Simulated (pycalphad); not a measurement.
# Effect of Si content in V-Si

Computed with pycalphad from the COST 507 light-alloy database (1999), at 1 atm. The database dates from 1999; later assessments differ in places, in temperatures and in the compounds included. Amounts are mole fractions of atoms. Diffusion is slow at the low end, where real alloys seldom reach equilibrium.

One of these alloys has its liquidus at 1907 °C, its solidus at 1906 °C, and holds BCC_A2 0.98, SIV3 0.02 at 327 °C. Which?
A. V-0.42Si (at.%)
B. V-3.36Si (at.%)
C. V-1.68Si (at.%)
D. V-2.52Si (at.%)

A, V-0.42Si (at.%). The others: V-1.68Si (at.%), liquidus 1899, solidus 1894; V-2.52Si (at.%), liquidus 1893, solidus 1886; V-3.36Si (at.%), liquidus 1887, solidus 1878

Database names, with the compositions (at.%) that they take in these runs: SIV3: V 75-80 Si 20-25. BCC_A2 is bcc.
